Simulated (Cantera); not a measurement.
Predominance diagram of Ti at 1502 °C against the partial pressures of O2 and N2 (log10, bar). Source: NASA polynomial tables (part measured, part estimated), evaluated in Cantera. Candidates: Ti(β), TiN(s), TiO(s), TiO2(rutile), Ti2O3(s), Ti3O5(s), Ti4O7(s). Only these pure phases compete in this equilibrium. TiN, TiO: taken at fixed stoichiometry. Not in the tables: Magnéli phases beyond Ti4O7, Ti2N.

```
log p(N2) \ log p(O2)
        columns: -23, -22, -20.9, -19.9, -18.8, -17.8, -16.7, -15.7, -14.6, -13.6, -12.5, -11.5, -10.5, -9.4, -8.4, -7.3, -6.3, -5.2, -4.2, -3.1, -2.1, -1, 0
      0  A A A A A A A A A B B C D D D D D D D D D D D
   -1.2  A A A A A A A A A B B C D D D D D D D D D D D
   -2.5  A A A A A A A A E B B C D D D D D D D D D D D
   -3.8  A A A A A A A E E B B C D D D D D D D D D D D
     -5  A A A A A A E E E B B C D D D D D D D D D D D
   -6.2  A A A A A F E E E B B C D D D D D D D D D D D
   -7.5  A A A A F F E E E B B C D D D D D D D D D D D
   -8.8  A A F F F F E E E B B C D D D D D D D D D D D
    -10  A F F F F F E E E B B C D D D D D D D D D D D
```

A: TiN(s); B: Ti3O5(s); C: Ti4O7(s); D: TiO2(rutile); E: Ti2O3(s); F: TiO(s).
